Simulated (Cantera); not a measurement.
Feed: 1 mol Si3N4, 2.9 mol N2O, 34 mol N2, 1 mol H2O, held at 0.150 Pa.

Method: chemical equilibrium by Gibbs-energy minimisation in Cantera with the NASA 1993 tables (ideal gas, pure condensed phases). Candidate condensed phases: H2O, Si, SiO2, Si2N2O, Si3N4; 35 gas species. Mutual solubility and eutectic melting of coexisting phases are not modelled. The tables hold silica as quartz up to 1696 K and as liquid above; real silica turns to tridymite and cristobalite and melts near 1996 K. The numbers say what is thermodynamically allowed, not how fast it happens.

Over these rows the condensed part is SiO2(β-quartz) + Si2N2O(s). Partial pressures as log10 of bar:

| T (K) | 1000/T (1/K) | log p SiO | log p N2 | log p H2 |
|---|---|---|---|---|
| 1025 | 0.9756 | -11.88 | -5.84 | -7.42 |
| 1050 | 0.9524 | -11.26 | -5.84 | -7.42 |
| 1075 | 0.9302 | -10.67 | -5.84 | -7.42 |
| 1100 | 0.9091 | ? | -5.84 | -7.42 |
| 1125 | 0.8889 | -9.57 | -5.84 | -7.42 |
| 1150 | 0.8696 | -9.06 | -5.84 | -7.42 |

Question: Fit log p(SiO) = a + b·(1000/T) to the five rows, give the apparent enthalpy, and predict the row at 1100 K.

Answer: Means: 1000/T = 0.9233, log p = -10.488. Sxy = -0.204785, Sxx = 0.0076968, so b = -26.61 and a = -10.488 − (-26.61)×0.9233 = 14.08.
Apparent enthalpy: −19.145 × (-26.61) = 509 kJ/mol. With the condensed phases at unit activity, 1/3 SiO2(β-quartz) + 1/3 Si2N2O(s) = SiO(g) + 1/3 N2(g) links this pressure to the main gases: over the six rows their terms move log p by +0.00 in all, so the slope is close to that reaction's ΔH°. The five rows lie within 0.01 of the line.
Prediction at 1100 K: 14.08 + (-26.61)×0.9091 = -10.11. The computed value is -10.11, 0.00 from the line.
